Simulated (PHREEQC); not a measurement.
PHREEQC input (ion-association model, phreeqc.dat):

```
SOLUTION 1
  temp 60
  units mmol/kgw
  pH 7 charge
  S(6) 74.6
  Al 15.6
  Cl 8.6
  Zn 4.3
  Na 8.4
END
```

Output (species under 1e-12 mol/kgw left out):

```
Initial solution 1.

-----------------------------Solution composition------------------------------

	Elements           Molality       Moles

	Al                1.560e-02   1.560e-02
	Cl                8.600e-03   8.600e-03
	Na                8.400e-03   8.400e-03
	S(6)              7.460e-02   7.460e-02
	Zn                4.300e-03   4.300e-03

----------------------------Description of solution----------------------------

                                       pH  =   1.416      Charge balance
                                       pe  =   4.000
    Specific Conductance (µS/cm,  60°C)  = 34578
                        Density (g/cm³)  =   0.98942
                               Volume (L)  =   1.01924
                        Activity of water  =   0.998
                 Ionic strength (mol/kgw)  =   1.041e-01
                       Mass of water (kg)  =   1.000e+00
                 Total alkalinity (eq/kg)  =  -9.400e-02
                       Temperature (°C)  =  60.00
                  Electrical balance (eq)  =   2.072e-15
 Percent error, 100*(Cat-|An|)/(Cat+|An|)  =   0.00
                               Iterations  =  14
                                  Total H  = 1.111064e+02
                                  Total O  = 5.580462e+01

----------------------------Distribution of species----------------------------

                                               Log       Log       Log    mole V
   Species          Molality    Activity  Molality  Activity     Gamma  cm³/mol

   H+              4.713e-02   3.837e-02    -1.327    -1.416    -0.089      0.00
   OH-             3.369e-12   2.510e-12   -11.472   -11.600    -0.128     -3.46
   H2O             5.551e+01   9.976e-01     1.744    -0.001     0.000     18.32
Al            1.560e-02
   AlSO4+          1.105e-02   8.409e-03    -1.957    -2.075    -0.119     (0)
   Al+3            2.772e-03   4.350e-04    -2.557    -3.361    -0.804    -43.33
   Al(SO4)2-       1.646e-03   1.253e-03    -2.784    -2.902    -0.119     (0)
   AlHSO4+2        1.308e-04   4.488e-05    -3.883    -4.348    -0.464     (0)
   AlOH+2          2.616e-06   9.386e-07    -5.582    -6.028    -0.445    -28.35
   Al(OH)2+        2.971e-09   2.300e-09    -8.527    -8.638    -0.111     (0)
Cl            8.600e-03
   Cl-             8.507e-03   6.382e-03    -2.070    -2.195    -0.125     18.42
   ZnCl+           9.208e-05   6.936e-05    -4.036    -4.159    -0.123      8.64
   ZnCl2           5.133e-07   5.258e-07    -6.290    -6.279     0.010     56.45
   ZnCl3-          6.031e-09   4.543e-09    -8.220    -8.343    -0.123     18.29
   ZnCl4-2         5.343e-11   1.863e-11   -10.272   -10.730    -0.458    149.24
   ZnOHCl          5.443e-12   5.575e-12   -11.264   -11.254     0.010     (0)
Na            8.400e-03
   Na+             8.197e-03   6.308e-03    -2.086    -2.200    -0.114      0.09
   NaSO4-          2.029e-04   1.571e-04    -3.693    -3.804    -0.111     14.38
S(6)          7.460e-02
   HSO4-           4.674e-02   3.577e-02    -1.330    -1.446    -0.116     41.75
   SO4-2           1.180e-02   4.073e-03    -1.928    -2.390    -0.462     17.53
   AlSO4+          1.105e-02   8.409e-03    -1.957    -2.075    -0.119     (0)
   Al(SO4)2-       1.646e-03   1.253e-03    -2.784    -2.902    -0.119     (0)
   ZnSO4           1.204e-03   1.233e-03    -2.919    -2.909     0.010     17.98
   NaSO4-          2.029e-04   1.571e-04    -3.693    -3.804    -0.111     14.38
   AlHSO4+2        1.308e-04   4.488e-05    -3.883    -4.348    -0.464     (0)
   Zn(SO4)2-2      9.345e-05   3.207e-05    -4.029    -4.494    -0.464      7.95
Zn            4.300e-03
   Zn+2            2.910e-03   1.015e-03    -2.536    -2.994    -0.458    -26.49
   ZnSO4           1.204e-03   1.233e-03    -2.919    -2.909     0.010     17.98
   Zn(SO4)2-2      9.345e-05   3.207e-05    -4.029    -4.494    -0.464      7.95
   ZnCl+           9.208e-05   6.936e-05    -4.036    -4.159    -0.123      8.64
   ZnCl2           5.133e-07   5.258e-07    -6.290    -6.279     0.010     56.45
   ZnCl3-          6.031e-09   4.543e-09    -8.220    -8.343    -0.123     18.29
   ZnOH+           4.067e-10   3.113e-10    -9.391    -9.507    -0.116     (0)
   ZnCl4-2         5.343e-11   1.863e-11   -10.272   -10.730    -0.458    149.24
   ZnOHCl          5.443e-12   5.575e-12   -11.264   -11.254     0.010     (0)

------------------------------Saturation indices-------------------------------

  Phase               SI** log IAP   log K(333 K,   1 atm)

  Al(OH)3(a)       -7.88      0.88    8.76  Al(OH)3
  Gibbsite         -5.47      0.88    6.35  Al(OH)3
  H2(g)           -10.98    -14.12   -3.14  H2
  H2O(g)           -0.71     -0.00    0.71  H2O
  Halite           -5.99     -4.40    1.60  NaCl
  O2(g)           -50.97    -54.04   -3.06  O2
  Zn(OH)2(e)      -11.66     -0.16   11.50  Zn(OH)2

**For a gas, SI = log10(fugacity). Fugacity = pressure * phi / 1 atm.
  For ideal gases, phi = 1.
```

This is a speciation only: nothing precipitates in the calculation. Constants without temperature data keep their 25 °C values here. Rows of some solids may be left out of the saturation table. The pe isn't typed and stays at its default of 4, so the indices of metals, sulfur and redox gases mean little. The printed conductance leaves out ions that have no diffusion coefficient in the database. Solids whose constants lack an enthalpy keep their 25 °C log K in the table.
